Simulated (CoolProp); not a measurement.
A single-stage vapour-compression cycle with acetone: evaporating at 277.15 K (dew point), condensing at 344.15 K (bubble point), superheat 8 K, subcooling 2 K, compressor efficiency 0.9, no pressure losses. Each further row changes one setting.

Values from CoolProp's reference Helmholtz-energy equation of state, Lemmon 2006. It is a short technical equation, of lower accuracy than the large ones.

```tsv
case	cooling COP	pressure ratio	discharge temperature (K)	refrigerating effect (kJ/kg)	volumetric capacity (kJ/m³)
as stated	3.09	14.4	387.9	424	120
evaporating temperature 282.15 K	3.46	11.2	383.6	430	154
condensing temperature 339.15 K	3.40	12.3	381.5	435	124
subcooling 7 K	3.17	14.4	387.9	435	124
superheat 18 K	3.08	14.4	398.6	437	120
compressor efficiency 0.8	2.75	14.4	398.2	424	120
```
